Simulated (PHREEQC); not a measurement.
PHREEQC input (ion-association model, phreeqc.dat):

```
SOLUTION 1
  temp 25
  units mol/kgw
  pH 7 charge
  S(6) 0.2535
  Cu(2) 0.0035
END
```

Output (species under 1e-10 mol/kgw left out):

```
Initial solution 1.

-----------------------------Solution composition------------------------------

	Elements           Molality       Moles

	Cu(2)             3.500e-03   3.500e-03
	S(6)              2.535e-01   2.535e-01

----------------------------Description of solution----------------------------

                                       pH  =   0.663      Charge balance
                                       pe  =   4.000
    Specific Conductance (µS/cm,  25°C)  = 84630
                        Density (g/cm³)  =   1.01247
                               Volume (L)  =   1.01245
                        Activity of water  =   0.991
                 Ionic strength (mol/kgw)  =   3.173e-01
                       Mass of water (kg)  =   1.000e+00
                 Total alkalinity (eq/kg)  =  -5.000e-01
                       Temperature (°C)  =  25.00
                  Electrical balance (eq)  =  -9.819e-10
 Percent error, 100*(Cat-|An|)/(Cat+|An|)  =  -0.00
                               Iterations  =   9
                                  Total H  = 1.115124e+02
                                  Total O  = 5.652022e+01

----------------------------Distribution of species----------------------------

                                               Log       Log       Log    mole V
   Species          Molality    Activity  Molality  Activity     Gamma  cm³/mol

   H+              2.787e-01   2.175e-01    -0.555    -0.663    -0.108      0.00
   H2O             5.551e+01   9.909e-01     1.744    -0.004     0.000     18.07
Cu(2)         3.500e-03
   Cu+2            2.473e-03   7.058e-04    -2.607    -3.151    -0.545    -25.61
   CuSO4           1.027e-03   1.105e-03    -2.989    -2.957     0.032     13.09
S(6)          2.535e-01
   HSO4-           2.213e-01   1.621e-01    -0.655    -0.790    -0.135     40.75
   SO4-2           3.120e-02   7.665e-03    -1.506    -2.115    -0.610     16.52
   CuSO4           1.027e-03   1.105e-03    -2.989    -2.957     0.032     13.09

------------------------------Saturation indices-------------------------------

  Phase               SI** log IAP   log K(298 K,   1 atm)

  H2(g)            -9.37    -12.48   -3.10  H2
  H2O(g)           -1.51     -0.00    1.50  H2O
  O2(g)           -64.55    -67.44   -2.89  O2

**For a gas, SI = log10(fugacity). Fugacity = pressure * phi / 1 atm.
  For ideal gases, phi = 1.
```

This is a speciation only: nothing precipitates in the calculation. Rows of some solids may be left out of the saturation table. The pe isn't typed and stays at its default of 4, so the indices of metals, sulfur and redox gases mean little.
